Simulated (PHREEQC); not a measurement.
PHREEQC input (ion-association model, wateq4f.dat):

```
SOLUTION 1
  temp 30
  units mol/kgw
  pH 7 charge
  Cl 0.136
  Cu(2) 0.068
  B 0.0029
  F 0.0116
  S(6) 0.44
  Na 0.88
END
```

Output (species under 1e-10 mol/kgw left out):

```
Initial solution 1.

-----------------------------Solution composition------------------------------

	Elements           Molality       Moles

	B                 2.900e-03   2.900e-03
	Cl                1.360e-01   1.360e-01
	Cu(2)             6.800e-02   6.800e-02
	F                 1.160e-02   1.160e-02
	Na                8.800e-01   8.800e-01
	S(6)              4.400e-01   4.400e-01

----------------------------Description of solution----------------------------

                                       pH  =   3.162      Charge balance
                                       pe  =   4.000
                        Activity of water  =   0.977
                 Ionic strength (mol/kgw)  =   1.068e+00
                       Mass of water (kg)  =   1.000e+00
                 Total alkalinity (eq/kg)  =  -1.160e-02
                       Temperature (°C)  =  30.00
                  Electrical balance (eq)  =   4.485e-14
 Percent error, 100*(Cat-|An|)/(Cat+|An|)  =   0.00
                               Iterations  =   9
                                  Total H  = 1.110233e+02
                                  Total O  = 5.727021e+01

----------------------------Distribution of species----------------------------

                                               Log       Log       Log    mole V
   Species          Molality    Activity  Molality  Activity     Gamma  cm³/mol

   H+              9.306e-04   6.885e-04    -3.031    -3.162    -0.131      0.00
   H2O             5.551e+01   9.772e-01     1.744    -0.010     0.000     18.09
B             2.900e-03
   BF4-            1.309e-03   6.755e-04    -2.883    -3.170    -0.287     (0)
   H3BO3           1.080e-03   1.381e-03    -2.967    -2.860     0.107     (0)
   BF3OH-          2.753e-04   1.421e-04    -3.560    -3.847    -0.287     (0)
   BF2(OH)2-       2.339e-04   1.207e-04    -3.631    -3.918    -0.287     (0)
   BF(OH)3-        1.870e-06   9.651e-07    -5.728    -6.015    -0.287     (0)
   H2BO3-          2.447e-09   1.263e-09    -8.611    -8.899    -0.287     (0)
Cl            1.360e-01
   Cl-             1.332e-01   7.905e-02    -0.875    -1.102    -0.227     (0)
   CuCl+           2.673e-03   1.592e-03    -2.573    -2.798    -0.225     (0)
   CuCl2           5.574e-05   7.127e-05    -4.254    -4.147     0.107     (0)
   CuCl3-          3.663e-08   2.181e-08    -7.436    -7.661    -0.225     (0)
Cu(2)         6.800e-02
   CuSO4           3.562e-02   4.555e-02    -1.448    -1.342     0.107     (0)
   Cu+2            2.941e-02   5.880e-03    -1.531    -2.231    -0.699     (0)
   CuCl+           2.673e-03   1.592e-03    -2.573    -2.798    -0.225     (0)
   CuF+            2.332e-04   1.866e-04    -3.632    -3.729    -0.097     (0)
   CuCl2           5.574e-05   7.127e-05    -4.254    -4.147     0.107     (0)
   CuOH+           1.402e-07   8.346e-08    -6.853    -7.079    -0.225     (0)
   CuCl3-          3.663e-08   2.181e-08    -7.436    -7.661    -0.225     (0)
   Cu2(OH)2+2      1.210e-08   4.966e-09    -7.917    -8.304    -0.387     (0)
   Cu(OH)2         1.935e-10   2.475e-10    -9.713    -9.606     0.107     (0)
F             1.160e-02
   F-              2.915e-03   1.667e-03    -2.535    -2.778    -0.243     (0)
   HF              1.475e-03   1.885e-03    -2.831    -2.725     0.107     (0)
   BF4-            1.309e-03   6.755e-04    -2.883    -3.170    -0.287     (0)
   NaF             3.908e-04   4.997e-04    -3.408    -3.301     0.107     (0)
   BF3OH-          2.753e-04   1.421e-04    -3.560    -3.847    -0.287     (0)
   BF2(OH)2-       2.339e-04   1.207e-04    -3.631    -3.918    -0.287     (0)
   CuF+            2.332e-04   1.866e-04    -3.632    -3.729    -0.097     (0)
   HF2-            2.185e-05   1.250e-05    -4.660    -4.903    -0.243     (0)
   H2F2            6.040e-06   7.723e-06    -5.219    -5.112     0.107     (0)
   BF(OH)3-        1.870e-06   9.651e-07    -5.728    -6.015    -0.287     (0)
Na            8.800e-01
   Na+             7.276e-01   5.209e-01    -0.138    -0.283    -0.145     (0)
   NaSO4-          1.521e-01   9.877e-02    -0.818    -1.005    -0.187     (0)
   NaF             3.908e-04   4.997e-04    -3.408    -3.301     0.107     (0)
S(6)          4.400e-01
   SO4-2           2.479e-01   3.667e-02    -0.606    -1.436    -0.830     (0)
   NaSO4-          1.521e-01   9.877e-02    -0.818    -1.005    -0.187     (0)
   CuSO4           3.562e-02   4.555e-02    -1.448    -1.342     0.107     (0)
   HSO4-           4.450e-03   2.744e-03    -2.352    -2.562    -0.210     (0)

------------------------------Saturation indices-------------------------------

  Phase               SI** log IAP   log K(303 K,   1 atm)

  Antlerite        -3.81      4.48    8.29  Cu3(OH)4SO4
  Atacamite        -3.22      3.89    7.11  Cu2(OH)3Cl
  Brochantite      -6.79      8.55   15.34  Cu4(OH)6SO4
  Chalcanthite     -1.09     -3.72   -2.62  CuSO4:5H2O
  Cu(OH)2          -4.38      4.07    8.46  Cu(OH)2
  CuF2             -7.01     -7.79   -0.78  CuF2
  CuF2:2H2O        -3.21     -7.81   -4.59  CuF2:2H2O
  CuOCuSO4        -10.68      0.42   11.10  CuO:CuSO4
  CuSO4            -6.46     -3.67    2.79  CuSO4
  H2(g)           -14.32    -17.50   -3.17  H2
  H2O(g)           -1.39     -0.01    1.38  H2O
  Halite           -2.98     -1.39    1.59  NaCl
  Langite          -7.77      8.54   16.31  Cu4(OH)6SO4:H2O
  Melanothallite   -8.02     -4.43    3.58  CuCl2
  Mirabilite       -1.22     -2.10   -0.88  Na2SO4:10H2O
  O2(g)           -52.90    -55.82   -2.93  O2
  Tenorite         -3.35      4.08    7.44  CuO
  Thenardite       -1.82     -2.00   -0.19  Na2SO4

**For a gas, SI = log10(fugacity). Fugacity = pressure * phi / 1 atm.
  For ideal gases, phi = 1.
```

Precipitation was switched off in this run. The ionic strength is past about 0.7 mol/kgw, beyond the range of this activity model, so the values are rough. Real BF4- forms and hydrolyses slowly; the run takes it at equilibrium. Rows of some solids may be left out of the saturation table. The pe isn't typed and stays at its default of 4, so the indices of metals, sulfur and redox gases mean little.
